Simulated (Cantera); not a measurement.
## Equilibrium for titanium nitride, carbide and oxide coatings: Ti(NMe₂)₄ + N₂

Feed: 1 mol Ti(NMe₂)₄, a varied amount of N₂, held at 59.0 mbar.

Method: chemical equilibrium by Gibbs-energy minimisation in Cantera with the NASA 1993 tables (ideal gas, pure condensed phases). Candidate condensed phases: C, C₆H₆, C₇H₈, C₈H₁₈, Ti, TiC, TiN; 93 gas species. The feed counts by its element totals alone. Mutual solubility and eutectic melting of coexisting phases are not modelled. TiN, TiC: taken at fixed stoichiometry. Condensed phases not in the tables: solid solutions among these carbides, nitrides and lower oxides. Equilibrium is a limit: real reactors are often held back by kinetics, nucleation or transport.

Question: Map the stable condensed phases over T = 1000, 1075, 1150, 1225, 1300, 1375, 1450, 1525, 1600, 1675, 1750, 1825, 1900, 1975 K and n(N₂) in mol = 0.28, 0.49, 0.86, 1.5, 2.7, 4.8, 8.5, 15, 27, 47.

Answer: 
```
T in K \ n(N₂) in mol
         0.28 0.49 0.86  1.5  2.7  4.8  8.5   15   27   47
   1975     A    A    A    A    A    A    A    A    A    A
   1900     A    A    A    A    A    A    A    A    A    A
   1825     A    A    A    A    A    A    A    A    A    A
   1750     A    A    A    A    A    A    A    A    A    A
   1675     A    A    A    A    A    A    A    A    A    A
   1600     A    A    A    A    A    A    A    A    B    B
   1525     A    A    A    C    B    B    B    B    B    B
   1450     B    B    B    B    B    B    B    B    B    B
   1375     B    B    B    B    B    B    B    B    B    B
   1300     B    B    B    B    B    B    B    B    B    B
   1225     B    B    B    B    B    B    B    B    B    B
   1150     B    B    B    B    B    B    B    B    B    B
   1075     B    B    B    B    B    B    B    B    B    B
   1000     B    B    B    B    B    B    B    B    B    B
```
A: C + TiC; B: C + TiN; C: C + TiC + TiN.
